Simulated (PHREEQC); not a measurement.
PHREEQC input (Pitzer model, pitzer.dat):

```
SOLUTION 1
  temp 20
  units mol/kgw
  pH 7 charge
  S(6) 1.6
  Mg 1.6
END
```

Output (species under 1e-10 mol/kgw left out):

```
Initial solution 1.

-----------------------------Solution composition------------------------------

	Elements           Molality       Moles

	Mg                1.600e+00   1.600e+00
	S(6)              1.600e+00   1.600e+00

----------------------------Description of solution----------------------------

                                       pH  =   6.346      Charge balance
                                       pe  =   4.000
    Specific Conductance (µS/cm,  20°C)  = 38032
                        Density (g/cm³)  =   1.17397
                               Volume (L)  =   1.01586
                        Activity of water  =   0.966
                 Ionic strength (mol/kgw)  =   6.400e+00
                       Mass of water (kg)  =   1.000e+00
                 Total alkalinity (eq/kg)  =   2.707e-16
                       Temperature (°C)  =  20.00
                  Electrical balance (eq)  =  -3.086e-09
 Percent error, 100*(Cat-|An|)/(Cat+|An|)  =  -0.00
                               Iterations  =  11
                         Gamma iterations  =   5
                      Osmotic coefficient  =   0.59381
                         Density of water  =   0.99820
                                  Total H  = 1.110124e+02
                                  Total O  = 6.190622e+01

----------------------------Distribution of species----------------------------

                                                    MacInnes  MacInnes
                                MacInnes       Log       Log       Log    mole V
   Species          Molality    Activity  Molality  Activity     Gamma  cm³/mol

   H+              5.310e-07   4.506e-07    -6.275    -6.346    -0.071      0.00
   OH-             1.273e-07   1.468e-08    -6.895    -7.833    -0.938      4.90
   H2O             5.551e+01   9.663e-01     1.744    -0.015     0.000     18.05
Mg            1.600e+00
   Mg+2            1.600e+00   3.112e-01     0.204    -0.507    -0.711    -17.52
   MgOH+           1.391e-06   6.648e-07    -5.857    -6.177    -0.321     (0)
S(6)          1.600e+00
   SO4-2           1.600e+00   1.970e-02     0.204    -1.706    -1.910     26.31
   HSO4-           9.872e-07   7.366e-07    -6.006    -6.133    -0.127     41.71

------------------------------Saturation indices-------------------------------

  Phase               SI** log IAP   log K(293 K,   1 atm)

  Brucite          -5.23    -16.17  -10.94  Mg(OH)2
  Epsomite         -0.43     -2.32   -1.89  MgSO4:7H2O
  H2O(g)           -1.65     -0.01    1.63  H2O
  Hexahydrite      -0.75     -2.30   -1.55  MgSO4:6H2O
  Kieserite        -2.04     -2.23   -0.18  MgSO4:H2O
  Leonhardite      -1.39     -2.27   -0.89  MgSO4:4H2O
  Pentahydrite     -1.00     -2.29   -1.28  MgSO4:5H2O

**For a gas, SI = log10(fugacity). Fugacity = pressure * phi / 1 atm.
  For ideal gases, phi = 1.
```

No solid was allowed to form. Rows of some solids may be left out of the saturation table. The pe isn't typed and stays at its default of 4, so the indices of metals, sulfur and redox gases mean little.
